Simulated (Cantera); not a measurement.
A closed system holds: 1 mol FeS, 0.21 mol H₂S, 0.047 mol H₂O.

Method: chemical equilibrium by Gibbs-energy minimisation in Cantera with the NASA 1993 tables (ideal gas, pure condensed phases). Candidate condensed phases: Fe, FeO, Fe(OH)₂, Fe(OH)₃, FeS, FeSO₄, FeS₂, Fe₂O₃, Fe₂(SO₄)₃, Fe₃O₄, H₂O, H₂SO₄, S; 22 gas species. FeS: taken at fixed stoichiometry. The numbers say what is thermodynamically allowed, not how fast it happens.

Stable condensed phases, one row left out:

```
T in K \ P in Pa
            1000    3500   13000   45000  160000  560000 2000000
   1625        A       A       A       A       A       A       A
   1550        A       A       A       A       A       A       A
   1475        A       A       A       A       A       A       A
   1400        A       A       A       A       A       A       A
   1325        A       A       A       A       A       A       A
   1250        A       A       A       A       A       A       A
   1175        A       A       A       A       A       A       A
   1100        A       A       A       A       A       A       A
    950        A       A       A       A       A       A       B
    875        A       A       A       B       B       B       B
    800        B       B       B       B       B       B       B
    725        B       B       B       B       B       B       B
    650        B       B       B       B       B       B       B
```

A: FeS; B: FeS + FeS₂.

Task: Give the row for 1025 K.

Result: 1000: FeS; 3500: FeS; 13000: FeS; 45000: FeS; 160000: FeS; 560000: FeS; 2000000: FeS.
